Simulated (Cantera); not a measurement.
Standard-state values (1 bar) from the NASA 1993 polynomials, evaluated with Cantera. Values are per mole of reaction as written; species without (g) are pure solids or liquids, kept so even where they would boil at 1 bar. VO: taken at fixed stoichiometry.

Task: Between 1948 and 2123 K, where is each reaction favourable under standard conditions?
- 6 VO + 3 OH(g) + N(g) → NH3(g) + 3 V2O3
- H2O(g) + VO → 2 H(g) + VO2(g)

Result: 
- 6 VO + 3 OH(g) + N(g) → NH3(g) + 3 V2O3: ΔG° is -802 kJ at 1948 K and -711 kJ at 2123 K; it stays negative (K > 1). ΔH° is -2033 kJ and ΔS° -623 J/K at 2123 K.
- H2O(g) + VO → 2 H(g) + VO2(g): ΔG° is 355 kJ at 1948 K and 311 kJ at 2123 K; it stays positive (K < 1). ΔH° is 805 kJ and ΔS° 232 J/K at 2123 K.
